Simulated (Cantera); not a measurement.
A freely propagating, adiabatic, planar premixed flame of C2H6 : O2 : N2 = 1 : 4.93 : 18.5 (molar parts), unburnt at 575 K and 990000 Pa; mixture-averaged transport, grid criteria slope 0.08 and curve 0.16, no radiation.

Detailed kinetics in Cantera: GRI-Mech 3.0 (53 species, 325 reactions). Burning velocities carry a grid error of a few per cent, more on coarse grids.

### Question
Predict: laminar burning velocity; thermal thickness; peak x(CH2CO); peak x(CH3); peak x(CH2O).

### Answer
| Item | Value |
|---|---|
| laminar burning velocity | 42.9 cm/s |
| thermal thickness | 0.0646 mm |
| peak x(CH2CO) | 0.00119 |
| peak x(CH3) | 0.000493 |
| peak x(CH2O) | 0.00117 |
